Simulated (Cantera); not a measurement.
Standard-state values (1 bar) from the NASA 1993 polynomials, evaluated with Cantera. Values are per mole of reaction as written; species without (g) are pure solids or liquids, kept so even where they would boil at 1 bar.

2 H(g) + O2(g) + Mg ⇌ Mg(OH)2

```csv
T (K),ΔH° (kJ),ΔS° (J/K),ΔG° (kJ),log10 K,condensed phases
300,…,…,…,…,"Mg(s), Mg(OH)2(s)"
598,-1362.0,-407.9,-1118.1,97.67,"Mg(s), Mg(OH)2(s)"
648,-1361.9,-407.6,-1097.7,88.49,"Mg(s), Mg(OH)2(s)"
698,-1361.7,-407.4,-1077.4,80.62,"Mg(s), Mg(OH)2(s)"
748,-1361.5,-407.1,-1057.0,73.81,"Mg(s), Mg(OH)2(s)"
798,…,…,…,…,"Mg(s), Mg(OH)2(s)"
848,-1361.0,-406.5,-1016.3,62.60,"Mg(s), Mg(OH)2(s)"
898,-1360.8,-406.2,-996.0,57.93,"Mg(s), Mg(OH)2(s)"
948,…,…,…,…,"Mg(l), Mg(OH)2(s)"
998,-1368.8,-414.9,-954.7,49.97,"Mg(l), Mg(OH)2(s)"
```

### Question
Complete the blanks.

### Answer

- 300, ΔH° (kJ): -1360.7
- 300, ΔS° (J/K): -404.0
- 300, ΔG° (kJ): -1239.5
- 300, log10 K: 215.81
- 798, ΔH° (kJ): -1361.3
- 798, ΔS° (J/K): -406.8
- 798, ΔG° (kJ): -1036.7
- 798, log10 K: 67.86
- 948, ΔH° (kJ): -1369.0
- 948, ΔS° (J/K): -415.1
- 948, ΔG° (kJ): -975.5
- 948, log10 K: 53.75
